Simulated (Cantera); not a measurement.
Mixture: C₂H₄ : O₂ : N₂ = 1 : 3.33 : 12.5 (molar parts), equivalence ratio 0.90, at 3750 Torr, adiabatic and at constant pressure. Ignition delay is the time to a rise of 400 K.

Cantera simulation using GRI-Mech 3.0 (53 species, 325 reactions); the numbers are that mechanism's predictions, not measurements. GRI-Mech 3.0 was tuned for natural gas; its chemistry of ethylene as a main component is partial and can be far from experiment.

### Question
What does this change do: constant volume in place of constant pressure?

### Answer
```json
[
 {"quantity": "delay at 1125 K", "before": "5.72 ms", "after": "5.71 ms"},
 {"quantity": "delay at 1225 K", "before": "0.397 ms", "after": "0.393 ms"},
 {"quantity": "delay at 1325 K", "before": "46.8 µs", "after": "45.4 µs"},
 {"quantity": "delay at 1425 K", "before": "14.6 µs", "after": "13.8 µs"},
 {"quantity": "delay at 1525 K", "before": "7.68 µs", "after": "7.19 µs"},
 {"quantity": "delay at 1625 K", "before": "4.89 µs", "after": "4.55 µs"},
 {"quantity": "apparent activation energy between 1425 and 1625 K", "before": "110 kJ/mol", "after": "110 kJ/mol"}
]
```
